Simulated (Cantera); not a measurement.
Input: 1 mol CO₂, 1.3 mol H₂, 28 mol N₂, held at 3380 Torr.

Method: chemical equilibrium by Gibbs-energy minimisation in Cantera with the NASA 1993 tables (ideal gas, pure condensed phases). Candidate condensed phases: C, C₆H₆, C₇H₈, C₈H₁₈, H₂O; 136 gas species. Equilibrium is a limit: real reactors are often held back by kinetics, nucleation or transport. All values below are at 2150 K.

Base state: N₂ 0.924, CO 0.0256, H₂O 0.0255, H₂ 0.0172, CO₂ 0.00741, H 0.000261, OH 4.99e-5, NO 1.54e-5 (mole fractions); condensed: gas only.

**Question.** What changes in the equilibrium state with this change: 0.38 mol CH₄ added?

**Answer.** 
| species | before | after |
|---|---|---|
| N₂ | 0.924 | 0.890 |
| H₂ | 0.0172 | 0.0484 |
| CO | 0.0256 | 0.0411 |
| H₂O | 0.0255 | 0.0169 |
| NO | 1.54e-5 | 3.55e-6 |
| CO₂ | 0.00741 | 0.00280 |
